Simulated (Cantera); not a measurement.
Charge: 1 mol C2F6, 0.034 mol HCl, equilibrated at 2800 °C and 13.3 mbar.

Cantera equilibrium calculation (NASA polynomials, part measured and part estimated; ideal gas, pure solids and liquids). Candidate condensed phases: C, C6H6, C7H8, C8H18; 118 gas species. The feed counts by its element totals alone. Kinetics and transport are ignored.

Base state: F 0.785, CF 0.105, C3 0.0500, CF2 0.0349, C 0.00749, Cl 0.00547, HF 0.00533, C2 0.00515 (mole fractions); condensed: C(graphite).

Task: What changes in the equilibrium state with this change: HCl from 0.034 to 0.013 mol?

Result: 
```json
[
 {"species": "F", "before": "0.785", "after": "0.790"},
 {"species": "CF", "before": "0.105", "after": "0.106"},
 {"species": "C3", "before": "0.0500", "after": "0.0500"},
 {"species": "Cl", "before": "0.00547", "after": "0.00210"},
 {"species": "HF", "before": "0.00533", "after": "0.00205"},
 {"species": "CF2", "before": "0.0349", "after": "0.0354"},
 {"species": "H", "before": "0.000139", "after": "5.28e-5"},
 {"species": "CF3", "before": "3.87e-5", "after": "3.95e-5"},
 {"species": "C2F2", "before": "2.40e-5", "after": "2.43e-5"},
 {"species": "C(graphite), mol", "before": "0.0454", "after": "0.0457"}
]
```
